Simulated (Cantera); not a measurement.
Feed: 1 mol SiC, 3.7 mol CO₂, 8.9 mol N₂, held at 0.0360 bar.

Equilibrium computed with Cantera from the NASA thermochemical tables; the gas is ideal and each condensed phase is pure. Candidate condensed phases: C, Si, SiC, SiO₂, Si₂N₂O, Si₃N₄; 34 gas species. The tables hold silica as quartz up to 1696 K and as liquid above; real silica turns to tridymite and cristobalite and melts near 1996 K. Rates play no part.

Task: Which condensed phases are stable at each of these points (T (°C)): 1552, 1577, 1602, 1627, 1652, 1677, 1702, 1727, 1752, 1777?

Result: 
```tsv
T (°C)	condensed phases	Si condensed (%)
1552	SiO₂(condensed)	99.8
1577	SiO₂(condensed)	99.7
1602	SiO₂(condensed)	99.5
1627	SiO₂(condensed)	99.3
1652	SiO₂(condensed)	98.9
1677	SiO₂(condensed)	98.4
1702	SiO₂(condensed)	97.7
1727	SiO₂(l)	96.8
1752	SiO₂(l)	95.4
1777	SiO₂(l)	93.6
```

From 1552 °C to 1702 °C the condensed part is SiO₂(condensed). From 1727 °C to 1777 °C the condensed part is SiO₂(l).
